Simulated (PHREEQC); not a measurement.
Part of a PHREEQC output (Pitzer model, pitzer.dat) (species under 1e-09 mol/kgw left out):

```
Initial solution 1.

-----------------------------Solution composition------------------------------

	Elements           Molality       Moles

	K                 2.100e-01   2.100e-01
	Na                6.000e-04   6.000e-04
	Si                3.000e-04   3.000e-04

----------------------------Description of solution----------------------------

                                       pH  =  13.379      Charge balance
                                       pe  =   4.000
    Specific Conductance (µS/cm,  20°C)  = 39856
                        Density (g/cm³)  =   1.00885
                               Volume (L)  =   1.00295
                        Activity of water  =   0.993
                 Ionic strength (mol/kgw)  =   2.108e-01
                       Mass of water (kg)  =   1.000e+00
                 Total alkalinity (eq/kg)  =   2.106e-01
                       Temperature (°C)  =  20.00
                  Electrical balance (eq)  =   1.954e-14
 Percent error, 100*(Cat-|An|)/(Cat+|An|)  =   0.00
                               Iterations  =  19
                         Gamma iterations  =   3
                      Osmotic coefficient  =   0.93910
                         Density of water  =   0.99820
                                  Total H  = 1.112231e+02
                                  Total O  = 5.571747e+01

----------------------------Distribution of species----------------------------

                                                    MacInnes  MacInnes
                                MacInnes       Log       Log       Log    mole V
   Species          Molality    Activity  Molality  Activity     Gamma  cm³/mol

   OH-             2.101e-01   1.628e-01    -0.678    -0.788    -0.111     -3.71
   H2O             5.551e+01   9.929e-01     1.744    -0.003     0.000     18.05
K             2.100e-01
   K+              2.100e-01   1.548e-01    -0.678    -0.810    -0.132      9.18
Na            6.000e-04
   Na+             6.000e-04   4.248e-04    -3.222    -3.372    -0.150     -1.18
Si            3.000e-04
   H2SiO4-2        2.443e-04   4.413e-05    -3.612    -4.355    -0.743     (0)
   H3SiO4-         5.565e-05   3.788e-05    -4.255    -4.422    -0.167     28.22
   H4SiO4          1.268e-08   1.284e-08    -7.897    -7.891     0.005     52.53

------------------------------Saturation indices-------------------------------

  Phase               SI** log IAP   log K(293 K,   1 atm)

  Chalcedony       -4.28     -7.89   -3.61  SiO2
  H2O(g)           -1.64     -0.00    1.63  H2O
  Quartz           -3.83     -7.89   -4.05  SiO2
  SiO2(a)          -5.18     -7.89   -2.71  SiO2

**For a gas, SI = log10(fugacity). Fugacity = pressure * phi / 1 atm.
  For ideal gases, phi = 1.
```

Question: What share of the Si does its main species hold, and what mean charge does dissolved Si carry?

Answer: H2SiO4-2 holds 81 % of the Si; over all its species the charge per Si is -1.81.

No solid was allowed to form. Rows of some solids may be left out of the saturation table. The pe isn't typed and stays at its default of 4, so the indices of metals, sulfur and redox gases mean little.
